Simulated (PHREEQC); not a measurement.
Consider water at 20 °C with 3.7 mol CaCl2, 0.37 mol H3BO3 and 0.058 mol KBr per kg of water. Closed to the air; pH follows from the charge balance.

Model: Pitzer model, pitzer.dat, run in PHREEQC.

```tsv
quantity	before	after
pH	2.25	2.27
B3O3(OH)4- (mol/kgw)	0.000168	0.000139
B(OH)4- (mol/kgw)	5.99e-6	5.33e-6
B4O5(OH)4-2 (mol/kgw)	2.39e-7	1.79e-7
SI of Boric_acid,s (B(OH)3)	+0.18	+0.14
SI of Sylvite (KCl)	-1.37	-0.12
```

Question: Name the change that produced these shifts.
(A) CaCl2 replaced by KCl at the same molality
(B) CaCl2 from 3.7 to 3.33 mol/kgw
(C) 0.92 mol/kgw KCl added
(D) KBr from 0.058 to 0.0116 mol/kgw

Answer: C, 0.92 mol/kgw KCl added

Precipitation was switched off in this run. Some of these states are supersaturated (in Boric_acid,s, for instance). In brines, pH and single-ion activities rest on the MacInnes convention.
